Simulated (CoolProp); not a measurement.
A simple Rankine cycle with isopentane: condensing at 292.15 K, boiler at 1.75 MPa, turbine inlet 421.3 K, turbine efficiency 0.8, pump efficiency 0.6, no recuperator. Each further row changes one setting.

Model: reference Helmholtz-energy equation of state, Lemmon 2006, in CoolProp. It is a short technical equation, of lower accuracy than the large ones.

```json
[
 {"case": "as stated", "thermal efficiency (%)": "17.0", "net work (kJ/kg)": "92.5", "heat in (kJ/kg)": "543", "turbine exit temperature (K)": "348.8", "volume ratio over the turbine": "28.4"},
 {"case": "turbine inlet 441.3 K", "thermal efficiency (%)": "16.9", "net work (kJ/kg)": "101", "heat in (kJ/kg)": "599", "turbine exit temperature (K)": "?", "volume ratio over the turbine": "?"},
 {"case": "condensing temperature 284.15 K", "thermal efficiency (%)": "18.1", "net work (kJ/kg)": "102", "heat in (kJ/kg)": "561", "turbine exit temperature (K)": "343.5", "volume ratio over the turbine": "38.2"},
 {"case": "boiler pressure 1.22 MPa", "thermal efficiency (%)": "15.6", "net work (kJ/kg)": "88.6", "heat in (kJ/kg)": "567", "turbine exit temperature (K)": "?", "volume ratio over the turbine": "17.4"},
 {"case": "turbine efficiency 0.7", "thermal efficiency (%)": "?", "net work (kJ/kg)": "80.4", "heat in (kJ/kg)": "543", "turbine exit temperature (K)": "355.1", "volume ratio over the turbine": "29.0"}
]
```

Problem. Fill in the missing entries.

Solution. 
- turbine inlet 441.3 K, turbine exit temperature (K): 372.6
- turbine inlet 441.3 K, volume ratio over the turbine: 26.4
- boiler pressure 1.22 MPa, turbine exit temperature (K): 362.9
- turbine efficiency 0.7, thermal efficiency (%): 14.8
